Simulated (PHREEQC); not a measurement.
Part of a PHREEQC output (ion-association model, wateq4f.dat) (species under 1e-09 mol/kgw left out):

```
Initial solution 1.

-----------------------------Solution composition------------------------------

	Elements           Molality       Moles

	F                 3.139e-02   3.139e-02
	N(-3)             4.000e-04   4.000e-04
	Na                1.900e-04   1.900e-04
	P                 5.000e-04   5.000e-04
	Si                2.000e-04   2.000e-04

----------------------------Description of solution----------------------------

                                       pH  =   2.382      Charge balance
                                       pe  =   4.000
                        Activity of water  =   0.999
                 Ionic strength (mol/kgw)  =   5.238e-03
                       Mass of water (kg)  =   1.000e+00
                 Total alkalinity (eq/kg)  =  -3.130e-02
                       Temperature (°C)  =  25.00
                  Electrical balance (eq)  =  -2.514e-12
 Percent error, 100*(Cat-|An|)/(Cat+|An|)  =  -0.00
                               Iterations  =  10
                                  Total H  = 1.110455e+02
                                  Total O  = 5.550822e+01

----------------------------Distribution of species----------------------------

                                               Log       Log       Log    mole V
   Species          Molality    Activity  Molality  Activity     Gamma  cm³/mol

   H+              4.448e-03   4.148e-03    -2.352    -2.382    -0.030      0.00
   H2O             5.551e+01   9.994e-01     1.744    -0.000     0.000     18.07
F             3.139e-02
   HF              2.281e-02   2.284e-02    -1.642    -1.641     0.001     (0)
   F-              3.971e-03   3.671e-03    -2.401    -2.435    -0.034     (0)
   H2F2            1.357e-03   1.359e-03    -2.867    -2.867     0.001     (0)
   HF2-            3.479e-04   3.217e-04    -3.459    -3.493    -0.034     (0)
   SiF6-2          2.000e-04   1.476e-04    -3.699    -3.831    -0.132     (0)
   NaF             3.706e-07   3.710e-07    -6.431    -6.431     0.001     (0)
N(-3)         4.000e-04
   NH4+            4.000e-04   3.702e-04    -3.398    -3.432    -0.034     (0)
Na            1.900e-04
   Na+             1.896e-04   1.756e-04    -3.722    -3.755    -0.033     (0)
   NaF             3.706e-07   3.710e-07    -6.431    -6.431     0.001     (0)
P             5.000e-04
   H2PO4-          3.193e-04   2.962e-04    -3.496    -3.528    -0.033     (0)
   H3PO4           1.806e-04   1.809e-04    -3.743    -3.743     0.001     (0)
   HPO4-2          6.008e-09   4.434e-09    -8.221    -8.353    -0.132     (0)
Si            2.000e-04
   SiF6-2          2.000e-04   1.476e-04    -3.699    -3.831    -0.132     (0)

------------------------------Saturation indices-------------------------------

  Phase               SI** log IAP   log K(298 K,   1 atm)

  Chalcedony       -6.32     -9.87   -3.55  SiO2
  Cristobalite     -6.28     -9.87   -3.59  SiO2
  H2(g)           -12.76    -15.91   -3.15  H2
  H2O(g)           -1.51     -0.00    1.51  H2O
  NH3(g)          -12.06    -10.29    1.77  NH3
  O2(g)           -57.66    -60.55   -2.89  O2
  Quartz           -5.89     -9.87   -3.98  SiO2
  Silicagel        -6.85     -9.87   -3.02  SiO2
  SiO2(a)          -7.16     -9.87   -2.71  SiO2

**For a gas, SI = log10(fugacity). Fugacity = pressure * phi / 1 atm.
  For ideal gases, phi = 1.
```

**Question.** What share of the F does its main species hold, and what mean charge does dissolved F carry?

**Answer.** HF holds 73 % of the F; over all its species the charge per F is -0.15.

No solid was allowed to form. Complexes and solids missing from the database can't appear. wateq4f.dat counts part of the HF as a dimer, H2F2, which phreeqc.dat doesn't know; its constant is uncertain. H3PO4, which wateq4f.dat lacks, is added to it with the constant of phreeqc.dat. SiF6-2 is the database's only silicon fluoride. Rows of some solids may be left out of the saturation table. The pe isn't typed and stays at its default of 4, so the indices of metals, sulfur and redox gases mean little.
